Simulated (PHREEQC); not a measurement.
Part of a PHREEQC output (ion-association model, phreeqc.dat) (species under 1e-09 mol/kgw left out):

```
Initial solution 1.

-----------------------------Solution composition------------------------------

	Elements           Molality       Moles

	C(4)              8.800e-04   8.800e-04
	K                 1.460e-03   1.460e-03
	Li                6.900e-03   6.900e-03

----------------------------Description of solution----------------------------

                                       pH  =  11.942      Charge balance
                                       pe  =   4.000
    Specific Conductance (µS/cm,  20°C)  = 1495
                        Density (g/cm³)  =   0.99850
                               Volume (L)  =   1.00177
                        Activity of water  =   1.000
                 Ionic strength (mol/kgw)  =   9.222e-03
                       Mass of water (kg)  =   1.000e+00
                 Total alkalinity (eq/kg)  =   8.360e-03
                       Total CO2 (mol/kg)  =   8.800e-04
                       Temperature (°C)  =  20.00
                  Electrical balance (eq)  =  -8.306e-14
 Percent error, 100*(Cat-|An|)/(Cat+|An|)  =  -0.00
                               Iterations  =   9
                                  Total H  = 1.110191e+02
                                  Total O  = 5.551547e+01

----------------------------Distribution of species----------------------------

                                               Log       Log       Log    mole V
   Species          Molality    Activity  Molality  Activity     Gamma  cm³/mol

   OH-             6.618e-03   5.983e-03    -2.179    -2.223    -0.044     -4.26
   H2O             5.551e+01   9.997e-01     1.744    -0.000     0.000     18.05
C(4)          8.800e-04
   CO3-2           8.624e-04   5.884e-04    -3.064    -3.230    -0.166     -5.50
   HCO3-           1.758e-05   1.598e-05    -4.755    -4.796    -0.042     24.36
K             1.460e-03
   K+              1.460e-03   1.321e-03    -2.836    -2.879    -0.044      8.89
Li            6.900e-03
   Li+             6.900e-03   6.280e-03    -2.161    -2.202    -0.041     -1.21

------------------------------Saturation indices-------------------------------

  Phase               SI** log IAP   log K(293 K,   1 atm)

  CO2(g)           -8.95    -10.36   -1.41  CO2
  H2(g)           -31.92    -35.01   -3.09  H2
  H2O(g)           -1.63     -0.00    1.63  H2O
  O2(g)           -21.14    -24.00   -2.85  O2

**For a gas, SI = log10(fugacity). Fugacity = pressure * phi / 1 atm.
  For ideal gases, phi = 1.
```

Q: What share of the C does its main species hold, and what mean charge does dissolved C carry?

A: CO3-2 holds 98 % of the C; over all its species the charge per C is -1.98.

No solid was allowed to form. Species that the database lacks are ignored. Rows of some solids may be left out of the saturation table. The pe isn't typed and stays at its default of 4, so the indices of metals, sulfur and redox gases mean little.
